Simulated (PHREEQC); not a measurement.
PHREEQC input (ion-association model, wateq4f.dat):

```
SOLUTION 1
  temp 25
  units mmol/kgw
  pH 7 charge
  S(6) 11
  Fe(2) 11
  Cl 34
  Zn 17
  F 0.064
  Na 0.064
END
```

Output (species under 1e-10 mol/kgw left out):

```
Initial solution 1.

-----------------------------Solution composition------------------------------

	Elements           Molality       Moles

	Cl                3.400e-02   3.400e-02
	F                 6.400e-05   6.400e-05
	Fe(2)             1.100e-02   1.100e-02
	Na                6.400e-05   6.400e-05
	S(6)              1.100e-02   1.100e-02
	Zn                1.700e-02   1.700e-02

----------------------------Description of solution----------------------------

                                       pH  =   5.519      Charge balance
                                       pe  =   4.000
                        Activity of water  =   0.999
                 Ionic strength (mol/kgw)  =   7.362e-02
                       Mass of water (kg)  =   1.000e+00
                 Total alkalinity (eq/kg)  =  -2.611e-17
                       Temperature (°C)  =  25.00
                  Electrical balance (eq)  =   2.730e-15
 Percent error, 100*(Cat-|An|)/(Cat+|An|)  =   0.00
                               Iterations  =   6
                                  Total H  = 1.110124e+02
                                  Total O  = 5.555022e+01

----------------------------Distribution of species----------------------------

                                               Log       Log       Log    mole V
   Species          Molality    Activity  Molality  Activity     Gamma  cm³/mol

   H+              3.613e-06   3.027e-06    -5.442    -5.519    -0.077      0.00
   OH-             4.211e-09   3.303e-09    -8.376    -8.481    -0.105     (0)
   H2O             5.551e+01   9.989e-01     1.744    -0.000     0.000     18.07
Cl            3.400e-02
   Cl-             3.329e-02   2.617e-02    -1.478    -1.582    -0.104     (0)
   ZnCl+           5.104e-04   4.035e-04    -3.292    -3.394    -0.102     (0)
   FeCl+           1.795e-04   1.440e-04    -3.746    -3.842    -0.096     (0)
   ZnCl2           1.087e-05   1.106e-05    -4.964    -4.956     0.007     (0)
   ZnOHCl          1.611e-06   1.638e-06    -5.793    -5.786     0.007     (0)
   ZnCl3-          4.108e-07   3.248e-07    -6.386    -6.488    -0.102     (0)
   ZnCl4-2         1.029e-08   4.261e-09    -7.988    -8.370    -0.383     (0)
F             6.400e-05
   F-              5.704e-05   4.474e-05    -4.244    -4.349    -0.105     (0)
   ZnF+            4.532e-06   3.620e-06    -5.344    -5.441    -0.098     (0)
   FeF+            2.232e-06   1.783e-06    -5.651    -5.749    -0.098     (0)
   HF              1.997e-07   2.031e-07    -6.700    -6.692     0.007     (0)
   NaF             1.282e-09   1.304e-09    -8.892    -8.885     0.007     (0)
Fe(2)         1.100e-02
   Fe+2            9.144e-03   3.985e-03    -2.039    -2.400    -0.361     (0)
   FeSO4           1.674e-03   1.703e-03    -2.776    -2.769     0.007     (0)
   FeCl+           1.795e-04   1.440e-04    -3.746    -3.842    -0.096     (0)
   FeF+            2.232e-06   1.783e-06    -5.651    -5.749    -0.098     (0)
   FeOH+           5.183e-07   4.158e-07    -6.285    -6.381    -0.096     (0)
   FeHSO4+         4.242e-08   3.389e-08    -7.372    -7.470    -0.098     (0)
Na            6.400e-05
   Na+             6.324e-05   5.064e-05    -4.199    -4.295    -0.096     (0)
   NaSO4-          7.562e-07   6.099e-07    -6.121    -6.215    -0.093     (0)
   NaF             1.282e-09   1.304e-09    -8.892    -8.885     0.007     (0)
S(6)          1.100e-02
   SO4-2           5.842e-03   2.403e-03    -2.233    -2.619    -0.386     (0)
   ZnSO4           3.172e-03   3.227e-03    -2.499    -2.491     0.007     (0)
   FeSO4           1.674e-03   1.703e-03    -2.776    -2.769     0.007     (0)
   Zn(SO4)2-2      1.548e-04   6.302e-05    -3.810    -4.201    -0.390     (0)
   HSO4-           8.878e-07   7.072e-07    -6.052    -6.150    -0.099     (0)
   NaSO4-          7.562e-07   6.099e-07    -6.121    -6.215    -0.093     (0)
   FeHSO4+         4.242e-08   3.389e-08    -7.372    -7.470    -0.098     (0)
Zn            1.700e-02
   Zn+2            1.314e-02   5.728e-03    -1.881    -2.242    -0.361     (0)
   ZnSO4           3.172e-03   3.227e-03    -2.499    -2.491     0.007     (0)
   ZnCl+           5.104e-04   4.035e-04    -3.292    -3.394    -0.102     (0)
   Zn(SO4)2-2      1.548e-04   6.302e-05    -3.810    -4.201    -0.390     (0)
   ZnCl2           1.087e-05   1.106e-05    -4.964    -4.956     0.007     (0)
   ZnF+            4.532e-06   3.620e-06    -5.344    -5.441    -0.098     (0)
   ZnOH+           2.594e-06   2.072e-06    -5.586    -5.684    -0.098     (0)
   ZnOHCl          1.611e-06   1.638e-06    -5.793    -5.786     0.007     (0)
   ZnCl3-          4.108e-07   3.248e-07    -6.386    -6.488    -0.102     (0)
   ZnCl4-2         1.029e-08   4.261e-09    -7.988    -8.370    -0.383     (0)
   Zn(OH)2         7.718e-09   7.850e-09    -8.112    -8.105     0.007     (0)

------------------------------Saturation indices-------------------------------

  Phase               SI** log IAP   log K(298 K,   1 atm)

  Bianchite        -3.10     -4.86   -1.76  ZnSO4:6H2O
  Goslarite        -2.90     -4.86   -1.96  ZnSO4:7H2O
  H2(g)           -19.04    -22.19   -3.15  H2
  H2O(g)           -1.51     -0.00    1.51  H2O
  Halite           -7.46     -5.88    1.58  NaCl
  Melanterite      -2.81     -5.02   -2.21  FeSO4:7H2O
  Mirabilite      -10.10    -11.22   -1.11  Na2SO4:10H2O
  O2(g)           -45.11    -48.01   -2.89  O2
  Thenardite      -11.03    -11.21   -0.18  Na2SO4
  Zincite(c)       -2.34      8.80   11.14  ZnO
  Zincosite        -7.87     -4.86    3.01  ZnSO4
  Zn(OH)2-a        -3.66      8.79   12.45  Zn(OH)2
  Zn(OH)2-b        -2.96      8.79   11.75  Zn(OH)2
  Zn(OH)2-c        -3.41      8.79   12.20  Zn(OH)2
  Zn(OH)2-e        -2.71      8.79   11.50  Zn(OH)2
  Zn(OH)2-g        -2.92      8.79   11.71  Zn(OH)2
  Zn2(OH)2SO4      -3.57      3.93    7.50  Zn2(OH)2SO4
  Zn2(OH)3Cl       -4.71     10.49   15.20  Zn2(OH)3Cl
  Zn3O(SO4)2      -19.95     -0.93   19.02  ZnO:2ZnSO4
  Zn4(OH)6SO4      -6.88     21.52   28.40  Zn4(OH)6SO4
  Zn5(OH)8Cl2      -8.73     29.77   38.50  Zn5(OH)8Cl2
  ZnCl2           -12.44     -5.41    7.03  ZnCl2
  ZnF2             -9.42    -10.94   -1.52  ZnF2
  ZnMetal         -36.00    -10.24   25.76  Zn
  ZnO(a)           -2.51      8.80   11.31  ZnO
  ZnSO4:H2O        -4.29     -4.86   -0.57  ZnSO4:H2O

**For a gas, SI = log10(fugacity). Fugacity = pressure * phi / 1 atm.
  For ideal gases, phi = 1.
```

No solid was allowed to form. Species that the database lacks are ignored. Fluoro complexes past AlF4- and FeF3 are missing from the database. Rows of some solids may be left out of the saturation table. The pe isn't typed and stays at its default of 4, so the indices of metals, sulfur and redox gases mean little.
